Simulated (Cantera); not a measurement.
What does this Cantera script print?

```python
import numpy as np
import cantera as ct

gas_names = """
    Br Br2 H HBr H2 Si SiBr SiBr2 SiBr3 SiBr4 SiH SiHBr3 SiH2 SiH2Br2 SiH3 SiH3Br SiH4 Si2 Si3
""".split()
cond_names = """
    Br2(cr) Br2(L) Si(cr) Si(L)
""".split()


# ... load() reads the species with a 1 bar reference pressure and builds the phases ...
atoms = {
    'Si': {'Si': 1},
    'HBr': {'H': 1, 'Br': 1},
    'H2': {'H': 2},
}
top_T = {}  # K; cautious upper limits of use, not melting points


# ... equilibrate(T, P, feed) seeds the gas with the atoms and calls Mixture.equilibrate('TP', solver="vcs", rtol=1e-11, max_steps=5000) ...
results = []
feed = {'Si': 1, 'HBr': 3.2, 'H2': 0.26}  # mol
P = 1000  # Pa
for T in [748, 823, 898, 973, 1048, 1123, 1198, 1273, 1348, 1423]:
    mix = equilibrate(T, P, feed)
    results.append((T, P, feed, dict(zip(mix.species_names, mix.species_moles))))
    x = sorted(zip(gas.X, gas.species_names), reverse=True)
    print(f"T = {T:g} K  P = {P:g} Pa  gas = {mix.phase_moles(0):.4g} mol")
    print("   x: " + "  ".join(f"{s} {v:.3e}" for v, s in x if v > 1e-06))
    print("   condensed (mol): " + ("  ".join(f"{mix.phase(i).name} {mix.phase_moles(i):.4g}"
          for i in range(1, mix.n_phases) if mix.phase_moles(i) > 1e-12) or "none"))
```

Output:

```
T = 748 K  P = 1000 Pa  gas = 2.658 mol
   x: H2 6.926e-01  SiBr4 2.931e-01  SiHBr3 8.511e-03  HBr 5.661e-03  SiH2Br2 1.150e-04  SiBr3 4.296e-05  SiBr2 2.077e-05
   condensed (mol): Si(cr) 0.1979
T = 823 K  P = 1000 Pa  gas = 2.664 mol
   x: H2 6.863e-01  SiBr4 2.895e-01  HBr 1.458e-02  SiHBr3 9.109e-03  SiBr3 2.072e-04  SiBr2 1.913e-04  SiH2Br2 1.340e-04
   condensed (mol): Si(cr) 0.2031
T = 898 K  P = 1000 Pa  gas = 2.677 mol
   x: H2 6.741e-01  SiBr4 2.826e-01  HBr 3.168e-02  SiHBr3 9.469e-03  SiBr2 1.198e-03  SiBr3 7.575e-04  SiH2Br2 1.490e-04
   condensed (mol): Si(cr) 0.2126
T = 973 K  P = 1000 Pa  gas = 2.703 mol
   x: H2 6.532e-01  SiBr4 2.694e-01  HBr 5.999e-02  SiHBr3 9.493e-03  SiBr2 5.539e-03  SiBr3 2.213e-03  SiH2Br2 1.578e-04  Br 1.720e-06
   condensed (mol): Si(cr) 0.2249
T = 1048 K  P = 1000 Pa  gas = 2.754 mol
   x: H2 6.203e-01  SiBr4 2.445e-01  HBr 1.008e-01  SiBr2 1.989e-02  SiHBr3 9.007e-03  SiBr3 5.304e-03  SiH2Br2 1.570e-04  Br 1.139e-05
   condensed (mol): Si(cr) 0.2319
T = 1123 K  P = 1000 Pa  gas = 2.85 mol
   x: H2 5.732e-01  SiBr4 2.010e-01  HBr 1.508e-01  SiBr2 5.662e-02  SiBr3 1.037e-02  SiHBr3 7.774e-03  SiH2Br2 1.428e-04  Br 5.700e-05
   condensed (mol): Si(cr) 0.2137
T = 1198 K  P = 1000 Pa  gas = 3.008 mol
   x: H2 5.157e-01  HBr 1.994e-01  SiBr4 1.366e-01  SiBr2 1.264e-01  SiBr3 1.583e-02  SiHBr3 5.711e-03  Br 2.212e-04  SiH2Br2 1.137e-04  H 1.365e-06
   condensed (mol): Si(cr) 0.1436
T = 1273 K  P = 1000 Pa  gas = 3.202 mol
   x: H2 4.631e-01  HBr 2.319e-01  SiBr2 2.147e-01  SiBr4 6.852e-02  SiBr3 1.766e-02  SiHBr3 3.324e-03  Br 6.709e-04  SiH2Br2 7.697e-05  H 4.853e-06  SiBr 2.312e-06
   condensed (mol): Si(cr) 0.02544
T = 1348 K  P = 1000 Pa  gas = 3.33 mol
   x: H2 4.177e-01  HBr 2.801e-01  SiBr2 2.527e-01  SiBr4 3.080e-02  SiBr3 1.520e-02  Br 1.910e-03  SiHBr3 1.602e-03  SiH2Br2 3.984e-05  H 1.495e-05  SiBr 7.918e-06  Br2 2.454e-06
   condensed (mol): none
T = 1423 K  P = 1000 Pa  gas = 3.405 mol
   x: H2 3.900e-01  HBr 3.117e-01  SiBr2 2.695e-01  SiBr4 1.204e-02  SiBr3 1.141e-02  Br 4.529e-03  SiHBr3 7.254e-04  H 4.148e-05  SiBr 2.364e-05  SiH2Br2 2.095e-05  Br2 5.433e-06
   condensed (mol): none
```

These are equilibrium values from Cantera (NASA tables, ideal gas, pure condensed phases), not measurements of a reactor. The tables' values for SiBr3, SiBr are old estimates; treat these amounts as uncertain.
